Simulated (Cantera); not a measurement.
A Cantera script and what it prints.

```python
import numpy as np
import cantera as ct

gas_names = [...]  # 93 gases of nasa_gas.yaml made of C, H, N, Ti
cond_names = """
    C(gr) C6H6(L) C7H8(L) C8H18(L),n-octa Ti(a) Ti(b) Ti(L) TiC(s) TiC(L) TiN(s) TiN(L)
""".split()


# ... load() reads the species with a 1 bar reference pressure and builds the phases ...
atoms = {
    'TiN': {'Ti': 1, 'N': 1},
    'H2': {'H': 2},
    'C': {'C': 1},
}
top_T = {'C(gr)': 4500}  # K; cautious upper limits of use, not melting points


# ... equilibrate(T, P, feed) seeds the gas with the atoms and calls Mixture.equilibrate('TP', solver="vcs", rtol=1e-11, max_steps=5000) ...
results = []
feed = {'TiN': 1, 'H2': 1.3, 'C': 0.0069}  # mol
P = 260  # Pa
for T in [1400, 1500, 1600, 1700, 1800, 1900, 2000, 2100, 2200, 2300, 2400, 2500, 2600]:
    mix = equilibrate(T, P, feed)
    results.append((T, P, feed, dict(zip(mix.species_names, mix.species_moles))))

top = {s: max(r[3][s] / sum(r[3][g] for g in gas_names) for r in results) for s in gas_names}
cols = sorted((s for s in top if top[s] > 1e-05), key=lambda s: -top[s])[:9]
seen = [c for c in cond_names if any(r[3].get(c, 0) > 1e-12 for r in results)]
print("log10 of partial pressures in bar; condensed amounts in mol")
print(f"{'T/K':>10s}" + "".join(f"{s[:9]:>10s}" for s in cols + seen))
for T, P, feed, n in results:
    ng = sum(n[g] for g in gas_names)
    print(f"{T:10.4g}" + "".join(f"{np.log10(max(n[s] / ng * P / 1e5, 1e-99)):10.3f}" for s in cols)
          + "".join(f"{n.get(c, 0):10.4g}" for c in seen))
```

Output:

```
log10 of partial pressures in bar; condensed amounts in mol
       T/K        H2         H        Ti        N2       HCN       HNC        CN    TiC(s)    TiN(s)
      1400    -2.586    -6.606   -15.192    -5.163    -8.344   -10.268   -14.875  0.006897    0.9931
      1500    -2.586    -6.048   -13.210    -5.163    -8.384   -10.157   -14.156  0.006898    0.9931
      1600    -2.587    -5.558   -11.479    -5.163    -8.418   -10.059   -13.526  0.006898    0.9931
      1700    -2.587    -5.125    -9.955    -5.163    -8.448    -9.972   -12.971  0.006898    0.9931
      1800    -2.589    -4.741    -8.603    -5.164    -8.474    -9.895   -12.477  0.006898    0.9931
      1900    -2.593    -4.397    -7.396    -5.165    -8.497    -9.826   -12.035  0.006898    0.9931
      2000    -2.600    -4.089    -6.318    -5.154    -8.508    -9.754   -11.625  0.006898    0.9929
      2100    -2.614    -3.813    -5.387    -5.060    -8.436    -9.607   -11.169  0.006898     0.991
      2200    -2.640    -3.569    -4.652    -4.755    -8.158    -9.260   -10.536  0.006896    0.9812
      2300    -2.693    -3.361    -4.067    -4.311    -7.751    -8.792    -9.791  0.006889    0.9435
      2400    -2.808    -3.203    -3.560    -3.846    -7.354    -8.337    -9.050  0.006865    0.8017
      2500    -3.133    -3.166    -3.104    -3.402    -7.081    -8.012    -8.351  0.006782   0.04336
      2600    -3.260    -3.046    -3.117    -3.415    -6.521    -7.405    -7.486  0.006407         0
```

Equilibrium computed with Cantera from the NASA thermochemical tables; the gas is ideal and each condensed phase is pure. Mutual solubility and eutectic melting of coexisting phases are not modelled. TiN, TiC: taken at fixed stoichiometry. Condensed phases not in the tables: solid solutions among these carbides, nitrides and lower oxides.
